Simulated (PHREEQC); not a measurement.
Predominance of Fe at 10 °C: total Fe 8e-06 mol/kgw, Cl 0.0094, in an inert sodium salt; pH is set by adding NaOH or an inert acid, and the ionic strength runs from 0.13 to 0.63 mol/kgw over the map. No CO2 enters from the air. The second axis is log10 of total P in mol/kgw; Fe is present as Fe(3), under 0.21 atm of O2. The run lets Goethite, Strengite precipitate or redissolve, and no other solid.  Each point names the form that holds most of the Fe.

Computed with PHREEQC (ion-association model, wateq4f.dat).

```
log total P | pH from 1 to 13 in steps of 1
  -1.2 | BBDDAAAAAAAAA
  -1.7 | BBDDAAAAAAAAA
  -2.2 | BBDAAAAAAAAAA
  -2.7 | BBDAAAAAAAAAA
  -3.2 | BBAAAAAAAAAAA
  -3.7 | BBAAAAAAAAAAA
  -4.2 | CBAAAAAAAAAAA
  -4.7 | CAAAAAAAAAAAA
  -5.2 | CAAAAAAAAAAAA
  -5.7 | CAAAAAAAAAAAA
  -6.2 | CAAAAAAAAAAAA
  -6.7 | CAAAAAAAAAAAA
  -7.2 | CAAAAAAAAAAAA
```

Key: A = Goethite (solid), B = FeH2PO4+2, C = Fe+3, D = Strengite (solid).

Phases and species missing from the database can't appear, and slow reactions may keep a real system off this map. H3PO4, which wateq4f.dat lacks, is added to it with the constant of phreeqc.dat. At this temperature some constants are extrapolated from 25 °C, and those without enthalpy data are left unchanged.
